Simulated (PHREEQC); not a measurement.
0.98 mol of Quartz (SiO2) reacts with 1 kg of water at 25 °C by the database's rate law, with 0.49 m² per mol, salt factor 1. Oxygen is held at 0.21 atm. CO2 is held at log p = -3.4 (atm). Precipitation was switched off in this run.

Computed with PHREEQC (ion-association model, phreeqc.dat).

Q: Predict SI of Quartz at time (s) = 2.50e8, 3.75e8, 5.00e8.

A: 
```csv
time (s),SI of Quartz
2.50e8,-1.64
3.75e8,-1.46
5.00e8,-1.34
```
